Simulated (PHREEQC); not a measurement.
Solution (25 °C): 0.26 mol/kgw Cu(NO3)2. Closed to the air; pH follows from the charge balance.

Computed with PHREEQC (ion-association model, wateq4f.dat).

Question: Give the saturation index SI = log(IAP/K) of Cu2(OH)3NO3 (Cu2(OH)3NO3), Cu(OH)2 (Cu(OH)2), Tenorite (CuO), before anything precipitates. Which could form?

Answer: Cu2(OH)3NO3 -0.11; Cu(OH)2 -1.79; Tenorite -0.76. All of them are undersaturated. (pH 4.05.)

The ionic strength is past about 0.7 mol/kgw, beyond the range of this activity model, so the values are rough.

A positive SI says that a solid can form, not how fast.
